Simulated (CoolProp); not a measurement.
The fluid at 298.15 K and 7.12 MPa flows at 0.05 m/s in a round tube of 20 mm bore and 45 µm roughness, fully developed (64/Re and Nu = 3.66 if laminar; Colebrook and Gnielinski if turbulent). The same conditions are run with several fluids, on thermodynamics alone (safety and materials aside).

Computed with CoolProp (reference Helmholtz-energy equation of state of each fluid (CHF3 (R23): Penoncello 2003; o-xylene: Zhou 2012; sulfur hexafluoride: Guder 2009; n-nonane: Lemmon 2006)).

```
fluid                Reynolds number  Darcy friction factor  pressure drop (Pa/m)  heat-transfer coefficient (W/(m² K))  mass flow (kg/h)
-------------------  ---------------  ---------------------  --------------------  ------------------------------------  ----------------
CHF3 (R23)                     12800                 0.0326                  1.84                                   230              51.1
o-xylene                        1100                 0.0584                  3.22                                  24.3              49.8
sulfur hexafluoride             9660                 0.0344                  3.16                                   169              83.2
n-nonane                        1020                 0.0627                  2.82                                  23.7              40.7
```

Transport values come from each fluid's own correlations.
